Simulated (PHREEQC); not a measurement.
PHREEQC input (ion-association model, phreeqc.dat):

```
SOLUTION 1
  temp 25
  units mmol/kgw
  pH 7 charge
  Cl 8.84
  Cu(2) 4.4
  B 0.45
  C(4) 1 CO2(g) -2
END
```

Output (species under 1e-08 mol/kgw left out):

```
Initial solution 1.

-----------------------------Solution composition------------------------------

	Elements           Molality       Moles

	B                 4.500e-04   4.500e-04
	C(4)              3.482e-04   3.482e-04  Equilibrium with CO2(g)
	Cl                8.840e-03   8.840e-03
	Cu(2)             4.400e-03   4.400e-03

----------------------------Description of solution----------------------------

                                       pH  =   4.342      Charge balance
                                       pe  =   4.000
    Specific Conductance (µS/cm,  25°C)  = 1040
                        Density (g/cm³)  =   0.99760
                               Volume (L)  =   1.00304
                        Activity of water  =   1.000
                 Ionic strength (mol/kgw)  =   1.311e-02
                       Mass of water (kg)  =   1.000e+00
                 Total alkalinity (eq/kg)  =  -4.000e-05
                       Total CO2 (mol/kg)  =   3.482e-04
                       Temperature (°C)  =  25.00
                  Electrical balance (eq)  =   8.269e-12
 Percent error, 100*(Cat-|An|)/(Cat+|An|)  =   0.00
                               Iterations  =   9
                                  Total H  = 1.110138e+02
                                  Total O  = 5.550827e+01

----------------------------Distribution of species----------------------------

                                               Log       Log       Log    mole V
   Species          Molality    Activity  Molality  Activity     Gamma  cm³/mol

   H+              5.032e-05   4.551e-05    -4.298    -4.342    -0.044      0.00
   H2O             5.551e+01   9.998e-01     1.744    -0.000     0.000     18.07
B             4.500e-04
   H3BO3           4.500e-04   4.514e-04    -3.347    -3.345     0.001     39.23
C(4)          3.482e-04
   CO2             3.392e-04   3.403e-04    -3.470    -3.468     0.001     34.43
   CuHCO3+         5.222e-06   4.650e-06    -5.282    -5.333    -0.050     (0)
   HCO3-           3.718e-06   3.325e-06    -5.430    -5.478    -0.049     24.79
   CuCO3           5.119e-08   5.134e-08    -7.291    -7.290     0.001     (0)
Cl            8.840e-03
   Cl-             8.774e-03   7.799e-03    -2.057    -2.108    -0.051     18.15
   CuCl+           6.584e-05   5.857e-05    -4.182    -4.232    -0.051      0.71
   CuCl2           2.446e-07   2.453e-07    -6.612    -6.610     0.001     31.02
Cu(2)         4.400e-03
   Cu+2            4.327e-03   2.790e-03    -2.364    -2.554    -0.191    -26.36
   CuCl+           6.584e-05   5.857e-05    -4.182    -4.232    -0.051      0.71
   CuHCO3+         5.222e-06   4.650e-06    -5.282    -5.333    -0.050     (0)
   CuOH+           6.890e-07   6.130e-07    -6.162    -6.213    -0.051     (0)
   Cu2(OH)2+2      2.616e-07   1.644e-07    -6.582    -6.784    -0.202     (0)
   CuCl2           2.446e-07   2.453e-07    -6.612    -6.610     0.001     31.02
   CuCO3           5.119e-08   5.134e-08    -7.291    -7.290     0.001     (0)
   Cu(OH)2         2.805e-08   2.814e-08    -7.552    -7.551     0.001     (0)

------------------------------Saturation indices-------------------------------

  Phase               SI** log IAP   log K(298 K,   1 atm)

  CO2(g)           -2.00     -3.47   -1.47  CO2	 Pressure   0.0 atm, phi 1.000
  H2(g)           -16.73    -19.83   -3.10  H2
  H2O(g)           -1.50     -0.00    1.50  H2O
  O2(g)           -49.82    -52.71   -2.89  O2

**For a gas, SI = log10(fugacity). Fugacity = pressure * phi / 1 atm.
  For ideal gases, phi = 1.
```

No solid was allowed to form. Rows of some solids may be left out of the saturation table. The pe isn't typed and stays at its default of 4, so the indices of metals, sulfur and redox gases mean little.
